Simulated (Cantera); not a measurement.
A perfectly stirred reactor is fed with C2H6 : O2 : N2 = 1 : 6.48 : 24.4 (molar parts), equivalence ratio 0.54, at 1.00 bar; it is adiabatic with a 600 K inlet, and is followed from long to short residence time, starting on the burning branch (τ in s: 0.14, 0.06, 0.026, 0.011, 0.0047, 0.002, 0.00087, 0.00037, 0.00016, 6.9e-05, 2.9e-05).

Cantera simulation using GRI-Mech 3.0 (53 species, 325 reactions); the numbers are that mechanism's predictions, not measurements.

Q: What does this change do: pressure from 1.00 bar to 5.00 bar?

A: 
| quantity | before | after |
|---|---|---|
| blow-out, bracketed by the residence times tried | burning at 0.160 ms, out at 69.0 µs | burning at 0.160 ms, out at 69.0 µs |
| x(C2H6) at τ = 0.140 s | 8.07e-7 | 4.12e-7 |
| x(O2) at τ = 0.140 s | 0.0918 | 0.0919 |
| x(C2H4) at τ = 0.140 s | 2.41e-6 | 1.41e-6 |
| x(CO) at τ = 0.140 s | 0.000333 | 9.35e-5 |
| x(OH) at τ = 0.140 s | 0.00123 | 0.000520 |
| x(C2H6) at τ = 2.00 ms | 1.53e-5 | 9.87e-6 |
| x(O2) at τ = 2.00 ms | 0.0928 | 0.0925 |
| x(C2H4) at τ = 2.00 ms | 1.75e-5 | 2.56e-5 |
| x(CO) at τ = 2.00 ms | 0.00452 | 0.00164 |
| x(OH) at τ = 2.00 ms | 0.00356 | 0.00150 |

Q: What does this change do: O2 6.48 to 5.1 parts?

A: 
| quantity | before | after |
|---|---|---|
| blow-out, bracketed by the residence times tried | burning at 0.160 ms, out at 69.0 µs | burning at 0.160 ms, out at 69.0 µs |
| x(C2H6) at τ = 0.140 s | 8.07e-7 | 6.73e-7 |
| x(O2) at τ = 0.140 s | 0.0918 | 0.0515 |
| x(C2H4) at τ = 0.140 s | 2.41e-6 | 2.00e-6 |
| x(CO) at τ = 0.140 s | 0.000333 | 0.000576 |
| x(OH) at τ = 0.140 s | 0.00123 | 0.00140 |
| x(C2H6) at τ = 2.00 ms | 1.53e-5 | 1.40e-5 |
| x(O2) at τ = 2.00 ms | 0.0928 | 0.0537 |
| x(C2H4) at τ = 2.00 ms | 1.75e-5 | 1.49e-5 |
| x(CO) at τ = 2.00 ms | 0.00452 | 0.00617 |
| x(OH) at τ = 2.00 ms | 0.00356 | 0.00379 |
